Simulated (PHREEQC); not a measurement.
Predominance of Ca at 25 °C: total Ca 8e-06 mol/kgw, in an inert sodium salt; pH is set by adding NaOH or an inert acid, and the ionic strength runs from 0.010 to 0.63 mol/kgw over the map. No CO2 enters from the air. The second axis is log10 of total P in mol/kgw; Ca is present as Ca, under 0.21 atm of O2. The run lets Portlandite, Hydroxyapatite precipitate or redissolve, and no other solid.  Each point names the form that holds most of the Ca.

Equilibrium calculation in PHREEQC: ion-association model, wateq4f.dat.

```
log total P | pH from 4 to 13 in steps of 0.75
  -1.2 | a a a a d d c c c c c c c
 -1.53 | a a a a d d c c c c c c c
 -1.87 | a a a a a d d b c c c c c
  -2.2 | a a a a a a b b b c c c b
 -2.53 | a a a a a a a b b b c c b
 -2.87 | a a a a a a a b b b b b b
  -3.2 | a a a a a a a b b b b b b
 -3.53 | a a a a a a a b b b b b b
 -3.87 | a a a a a a a b b b b b b
  -4.2 | a a a a a a a a b b b b b
 -4.53 | a a a a a a a a b b b b b
 -4.87 | a a a a a a a a b b b b b
  -5.2 | a a a a a a a a a b b b b
```

Key: a = Ca+2, b = Hydroxyapatite (solid), c = CaPO4-, d = CaHPO4 (aq).

Phases and species missing from the database can't appear, and slow reactions may keep a real system off this map. H3PO4, which wateq4f.dat lacks, is added to it with the constant of phreeqc.dat.
